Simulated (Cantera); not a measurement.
A Cantera script and what it prints.

```python
import numpy as np
import cantera as ct

gas_names = """
    NO2 N2 O
""".split()
cond_names = """
    Cr(cr) Cr(L) Cr2O3(s) Cr2O3(L) Cr2N(s)
""".split()


# ... load() reads the species with a 1 bar reference pressure and builds the phases ...
species = {s.name: s for s in load("nasa_gas.yaml", gas_names) + load("nasa_condensed.yaml", cond_names)}
# Each term lists the table entries of one substance; the one whose range holds T is used.
reactions = {
    '8 Cr + 6 NO2(g) = 4 Cr2O3 + 3 N2(g)':
        [(-8, ['Cr(cr)', 'Cr(L)']), (-6, ['NO2']), (4, ['Cr2O3(s)', 'Cr2O3(L)']), (3, ['N2'])],
    '2 Cr2N + 6 O(g) = 2 Cr2O3 + N2(g)':
        [(-2, ['Cr2N(s)']), (-6, ['O']), (2, ['Cr2O3(s)', 'Cr2O3(L)']), (1, ['N2'])],
}


def pick(names, T):
    return next(species[n] for n in names if species[n].thermo.min_temp <= T <= species[n].thermo.max_temp)


results = []
for label, terms in reactions.items():
    print(label)
    print("     T/K   dH/kJ  dS/(J/K)   dG/kJ   log10 K")
    for T in [300, 648, 698, 748, 798, 848, 898, 948, 998]:
        used = [(nu, pick(names, T)) for nu, names in terms]
        dH = sum(nu * s.thermo.h(T) for nu, s in used) / 1e6
        dS = sum(nu * s.thermo.s(T) for nu, s in used) / 1e3
        dG = dH - T * dS / 1e3
        logK = -dG * 1e6 / (ct.gas_constant * T * np.log(10))
        results.append((label, T, dH, dS, dG, logK, [s.name for _, s in used]))
        print(f"{T:8g} {dH:8.1f} {dS:8.1f} {dG:8.1f} {logK:8.2f}")
```

Result:

```
8 Cr + 6 NO2(g) = 4 Cr2O3 + 3 N2(g)
     T/K   dH/kJ  dS/(J/K)   dG/kJ   log10 K
     300  -4745.2   -734.9  -4524.7   787.81
     648  -4713.3   -660.0  -4285.6   345.46
     698  -4710.1   -655.2  -4252.8   318.25
     748  -4707.1   -651.0  -4220.1   294.70
     798  -4704.2   -647.3  -4187.7   274.11
     848  -4701.6   -644.1  -4155.4   255.96
     898  -4699.3   -641.4  -4123.2   239.83
     948  -4697.2   -639.2  -4091.2   225.42
     998  -4695.4   -637.4  -4059.3   212.46
2 Cr2N + 6 O(g) = 2 Cr2O3 + N2(g)
     T/K   dH/kJ  dS/(J/K)   dG/kJ   log10 K
     300  -3514.1   -744.9  -3290.7   572.94
     648  -3519.4   -755.6  -3029.7   244.22
     698  -3520.1   -756.8  -2991.9   223.90
     748  -3520.9   -757.7  -2954.1   206.28
     798  -3521.6   -758.7  -2916.1   190.88
     848  -3522.3   -759.6  -2878.2   177.29
     898  -3523.2   -760.6  -2840.2   165.20
     948  -3524.1   -761.6  -2802.1   154.39
     998  -3525.1   -762.6  -2764.0   144.66
```

Source: NASA polynomial tables (part measured, part estimated), evaluated in Cantera. Condensed species are held in their standard states even where they would react or evaporate.
